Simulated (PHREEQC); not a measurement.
A solution holds 0.0011 mol SrCl2, 0.0015 mol HBr, 0.014 mol MnSO4 and 0.0014 mol Pb(NO3)2 per kg of water, at 25 °C. Closed to the air; pH follows from the charge balance.

Equilibrium calculation in PHREEQC: ion-association model, wateq4f.dat.

```yaml
pH: 3.04
ionic_strength: 0.0449 mol/kgw
total_alkalinity: -1.50 meq/kg
```

```tsv
species	molality	activity	log γ
Mn+2	0.0102	0.00507	-0.305
SO4-2	0.00877	0.00418	-0.322
MnSO4	0.00373	0.00376	0.004
NO3-	0.00279	0.00227	-0.089
Cl-	0.00213	0.00175	-0.086
Br-	0.00147	0.00122	-0.082
H+	0.00106	0.000906	-0.066
Sr+2	0.000789	0.000386	-0.311
PbSO4	0.000681	0.000688	0.004
Pb+2	0.000625	0.000293	-0.329
HSO4-	0.000445	0.000368	-0.082
SrSO4	0.000311	0.000314	0.004
MnCl+	4.34e-5	3.61e-5	-0.080
```

Precipitation was switched off in this run. The solution is supersaturated, for example in Anglesite, Celestite, so a real one may precipitate; this is no full list.
